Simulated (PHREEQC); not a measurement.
Predominance of Mn at 25 °C: total Mn 5e-05 mol/kgw, in an inert sodium salt; pH is set by adding NaOH or an inert acid, and the ionic strength runs from 0.0013 to 0.53 mol/kgw over the map. No CO2 enters from the air. The second axis is log10 of total C(4) in mol/kgw; Mn is present as Mn(2), closed to oxygen. The run lets Rhodochrosite, Pyrochroite precipitate or redissolve, and no other solid.  Each point names the form that holds most of the Mn.

Model: ion-association model, wateq4f.dat, run in PHREEQC.

```
log total C(4) | pH from 1 to 13 in steps of 1
    -1 | 1 1 1 1 1 4 2 2 2 2 2 2 3
 -1.42 | 1 1 1 1 1 1 2 2 2 2 2 2 3
 -1.83 | 1 1 1 1 1 1 2 2 2 2 2 3 3
 -2.25 | 1 1 1 1 1 1 2 2 2 2 2 3 3
 -2.67 | 1 1 1 1 1 1 2 2 2 2 2 3 3
 -3.08 | 1 1 1 1 1 1 1 2 2 2 2 3 3
  -3.5 | 1 1 1 1 1 1 1 2 2 2 2 3 3
 -3.92 | 1 1 1 1 1 1 1 2 2 2 2 3 3
 -4.33 | 1 1 1 1 1 1 1 1 2 2 3 3 3
 -4.75 | 1 1 1 1 1 1 1 1 1 1 3 3 3
 -5.17 | 1 1 1 1 1 1 1 1 1 3 3 3 3
 -5.58 | 1 1 1 1 1 1 1 1 1 3 3 3 3
    -6 | 1 1 1 1 1 1 1 1 1 3 3 3 3
```

Key: 1 = Mn+2, 2 = Rhodochrosite (solid), 3 = Pyrochroite (solid), 4 = MnHCO3+.

Phases and species missing from the database can't appear, and slow reactions may keep a real system off this map.
